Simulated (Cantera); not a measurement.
Equilibrium for silicon oxide and oxynitride deposition: SiCl4 + NO + N2

Charge: 1 mol SiCl4, 0.18 mol NO, 40 mol N2.

These are equilibrium values from Cantera (NASA tables, ideal gas, pure condensed phases), not measurements of a reactor. Candidate condensed phases: Si, SiO2, Si2N2O, Si3N4; 23 gas species. The tables' values for SiCl3 are old estimates. The tables hold silica as quartz up to 1696 K and as liquid above; real silica turns to tridymite and cristobalite and melts near 1996 K. Rates play no part.

Stable condensed phases:

```
T in °C \ P in Pa
              5     15     45    140    410   1200   3700  11000  33000 100000
   1750       A      A      A      A      A      A      A      A      B      B
   1650       A      A      A      A      A      A      A      B      B      B
   1550       A      A      A      A      A      A      B      B      B      B
   1450       A      A      A      A      A      B      B      B      B      B
   1350       A      A      A      A      B      B      B      B      B      B
   1250       A      A      B      B      B      B      B      B      B      B
   1150       B      B      B      B      B      B      B      B      B      B
   1050       B      B      B      B      B      B      B      B      B      B
    950       B      B      B      B      B      B      B      B      B      B
    850       B      B      B      B      B      B      B      B      B      B
    750       B      B      B      B      B      B      B      B      B      B
    650       B      B      B      B      B      B      B      B      B      B
    550       B      B      B      B      B      B      B      B      B      B
    450       B      B      B      B      B      B      B      B      B      B
```

A: gas only; B: SiO2.
